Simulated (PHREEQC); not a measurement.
Part of a PHREEQC output (ion-association model, wateq4f.dat) (species under 1e-09 mol/kgw left out):

```
Initial solution 1.

-----------------------------Solution composition------------------------------

	Elements           Molality       Moles

	F                 7.740e-02   7.740e-02
	N(-3)             2.080e-02   2.080e-02
	P                 1.500e-04   1.500e-04
	Si                8.400e-03   8.400e-03

----------------------------Description of solution----------------------------

                                       pH  =   2.626      Charge balance
                                       pe  =   4.000
                        Activity of water  =   0.999
                 Ionic strength (mol/kgw)  =   3.191e-02
                       Mass of water (kg)  =   1.000e+00
                 Total alkalinity (eq/kg)  =  -5.675e-02
                       Temperature (°C)  =  25.00
                  Electrical balance (eq)  =  -3.046e-12
 Percent error, 100*(Cat-|An|)/(Cat+|An|)  =  -0.00
                               Iterations  =  12
                                  Total H  = 1.111191e+02
                                  Total O  = 5.550682e+01

----------------------------Distribution of species----------------------------

                                               Log       Log       Log    mole V
   Species          Molality    Activity  Molality  Activity     Gamma  cm³/mol

   H+              2.712e-03   2.364e-03    -2.567    -2.626    -0.060      0.00
   H2O             5.551e+01   9.990e-01     1.744    -0.000     0.000     18.07
F             7.740e-02
   HF              1.823e-02   1.836e-02    -1.739    -1.736     0.003     (0)
   SiF6-2          8.400e-03   4.390e-03    -2.076    -2.357    -0.282     (0)
   F-              6.162e-03   5.178e-03    -2.210    -2.286    -0.076     (0)
   H2F2            8.720e-04   8.784e-04    -3.059    -3.056     0.003     (0)
   HF2-            4.341e-04   3.648e-04    -3.362    -3.438    -0.076     (0)
N(-3)         2.080e-02
   NH4+            2.080e-02   1.761e-02    -1.682    -1.754    -0.072     (0)
   NH3             4.243e-09   4.243e-09    -8.372    -8.372     0.000     (0)
P             1.500e-04
   H2PO4-          1.159e-04   9.879e-05    -3.936    -4.005    -0.069     (0)
   H3PO4           3.414e-05   3.439e-05    -4.467    -4.464     0.003     (0)
   HPO4-2          4.964e-09   2.594e-09    -8.304    -8.586    -0.282     (0)
Si            8.400e-03
   SiF6-2          8.400e-03   4.390e-03    -2.076    -2.357    -0.282     (0)
   H4SiO4          4.763e-09   4.798e-09    -8.322    -8.319     0.003     (0)

------------------------------Saturation indices-------------------------------

  Phase               SI** log IAP   log K(298 K,   1 atm)

  Chalcedony       -4.77     -8.32   -3.55  SiO2
  Cristobalite     -4.73     -8.32   -3.59  SiO2
  H2(g)           -13.25    -16.40   -3.15  H2
  H2O(g)           -1.51     -0.00    1.51  H2O
  NH3(g)          -10.14     -8.37    1.77  NH3
  O2(g)           -56.68    -59.58   -2.89  O2
  Quartz           -4.34     -8.32   -3.98  SiO2
  Silicagel        -5.30     -8.32   -3.02  SiO2
  SiO2(a)          -5.61     -8.32   -2.71  SiO2

**For a gas, SI = log10(fugacity). Fugacity = pressure * phi / 1 atm.
  For ideal gases, phi = 1.
```

### Question
What share of the P does its main species hold, and what mean charge does dissolved P carry?

### Answer
H2PO4- holds 77 % of the P; over all its species the charge per P is -0.77.

No solid was allowed to form. H3PO4, which wateq4f.dat lacks, is added to it with the constant of phreeqc.dat. SiF6-2 is the database's only silicon fluoride. Rows of some solids may be left out of the saturation table. The pe isn't typed and stays at its default of 4, so the indices of metals, sulfur and redox gases mean little.
